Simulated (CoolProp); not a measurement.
The fluid at 293.15 K and 0.441 MPa expands adiabatically to 0.0603 MPa with isentropic efficiency 0.7. The same conditions are run with several fluids, on thermodynamics alone (safety and materials aside).

Values from CoolProp's reference Helmholtz-energy equation of state of each fluid (fluorine: de Reuck 1990; CHF3 (R23): Penoncello 2003; nitrogen: Span 2000).

```
fluid       work (kJ/kg)  final temperature (K)  final density (kg/m³)
----------  ------------  ---------------------  ---------------------
fluorine               …                      …                   1.33
CHF3 (R23)             …                      …                      …
nitrogen               …                      …                      …
```

Q: Fill in the missing entries.

A: 
- fluorine, work (kJ/kg): 68.7
- fluorine, final temperature (K): 206.8
- CHF3 (R23), work (kJ/kg): 39.7
- CHF3 (R23), final temperature (K): 229.6
- CHF3 (R23), final density (kg/m³): 2.24
- nitrogen, work (kJ/kg): 92.2
- nitrogen, final temperature (K): 203.7
- nitrogen, final density (kg/m³): 0.998
